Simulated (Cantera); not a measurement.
An isothermal, constant-pressure homogeneous reactor starts with C₂H₆ : O₂ : N₂ = 0.0062 : 0.01 : 1 (molar parts), at 1200 K and 9.70 bar. Integrator tolerance rtol = 1e-08.

Model: GRI-Mech 3.0 (53 species, 325 reactions), integrated in Cantera.

| quantity | before | after |
|---|---|---|
| x(C₂H₆) at 5.00 s | 1.99e-6 (gas-phase equilibrium <1e-12) | 0.000133 (gas-phase equilibrium 1.84e-11) |
| x(O₂) at 5.00 s | 2.39e-8 (gas-phase equilibrium <1e-12) | 3.44e-7 (gas-phase equilibrium <1e-12) |
| x(NO) at 5.00 s | 6.55e-11 (gas-phase equilibrium <1e-12) | <1e-12 (gas-phase equilibrium <1e-12) |
| x(H₂O) at 5.00 s | 0.00912 (gas-phase equilibrium 0.00484) | 0.0115 (gas-phase equilibrium 0.00381) |
| x(C₂H₄) at 5.00 s | 0.000308 (gas-phase equilibrium <1e-12) | 0.00190 (gas-phase equilibrium 3.21e-11) |
| x(H₂) at 5.00 s | 0.00555 (gas-phase equilibrium 0.0132) | 0.00141 (gas-phase equilibrium 0.0141) |
| x(HO₂) at 5.00 s | 1.46e-12 (gas-phase equilibrium <1e-12) | 1.04e-10 (gas-phase equilibrium <1e-12) |

Problem. What was changed between the two runs?
(A) pressure from 9.70 bar to 16.0 bar
(B) N2 1 to 9.4 parts
(C) N2 1 to 1.4 parts
(D) temperature 1200 to 975 K

Solution. D, temperature 1200 to 975 K
